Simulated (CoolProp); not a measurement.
A single-stage vapour-compression cycle with the fluid: evaporating at 272.15 K (dew point), condensing at 296.15 K (bubble point), superheat 5 K, subcooling 8 K, compressor efficiency 0.9, no pressure losses. The same conditions are run with several fluids, on thermodynamics alone (safety and materials aside).

Computed with CoolProp (reference Helmholtz-energy equation of state of each fluid (R1132(E): Akasaka 2024; R123: Younglove 1994; R410A: Lemmon 2003; c-C4F8 (RC318): Platzer 1990; R1123: Akasaka 2020; R22: Kamei 1995)). The equations of Platzer and Polt are older, rougher fits. Blends and air are pseudo-pure fits.

Q: Rank R1132(E), R123, R410A, c-C4F8 (RC318), R1123, R22 by cooling COP, highest first.

A: R123 (9.92), c-C4F8 (RC318) (9.68), R22 (9.51), R1132(E) (9.32), R410A (9.24), R1123 (9.05)

```csv
fluid,pressure ratio,discharge temperature (K),refrigerating effect (kJ/kg),volumetric capacity (kJ/m³)
R1132(E),1.99,312.9,229,5800
R123,2.72,304.5,169,356
R410A,2.03,314.0,203,5810
c-C4F8 (RC318),2.36,296.1,102,1150
R1123,1.92,309.0,154,6960
R22,2.05,315.3,190,3810
```

The compression ends wet for: c-C4F8 (RC318).
